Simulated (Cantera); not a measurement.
Cantera with NASA thermochemical tables; ideal gases at 1 bar, condensed phases pure. Values are per mole of reaction as written; species without (g) are pure solids or liquids, kept so even where they would boil at 1 bar.

6 FeCl2(g) + 8 HCl(g) + N2(g) → 6 FeCl3 + 2 NH4Cl, with ΔH° = -1440.8 kJ and ΔS° = -2437.7 J/K at 300 K.

Q: How far is the shortcut ΔG° ≈ ΔH°(300 K) − T·ΔS°(300 K) from the full temperature-dependent value at 475, 500, 525, 550, 575, 600, 625, 650, 675, 700, 725 K?

A: 
```tsv
T (K)	shortcut (kJ)	full (kJ)	difference (kJ)	difference in log10 K	condensed phases
475	-282.9	-291.3	8.4	-0.93	FeCl3(s), NH4Cl(s)
500	-221.9	-233.3	11.4	-1.19	FeCl3(s), NH4Cl(s)
525	-161.0	-175.7	14.7	-1.47	FeCl3(s), NH4Cl(s)
550	-100.0	-118.5	18.4	-1.75	FeCl3(s), NH4Cl(s)
575	-39.1	-61.5	22.4	-2.04	FeCl3(s), NH4Cl(s)
600	21.8	-15.3	37.1	-3.23	FeCl3(l), NH4Cl(s)
625	82.8	29.7	53.1	-4.44	FeCl3(l), NH4Cl(s)
650	143.7	74.3	69.4	-5.58	FeCl3(l), NH4Cl(s)
675	204.7	118.5	86.1	-6.67	FeCl3(l), NH4Cl(s)
700	265.6	162.4	103.2	-7.70	FeCl3(l), NH4Cl(s)
725	326.5	205.9	120.6	-8.69	FeCl3(l), NH4Cl(s)
```
The shortcut ignores heat capacities and the phase changes listed.
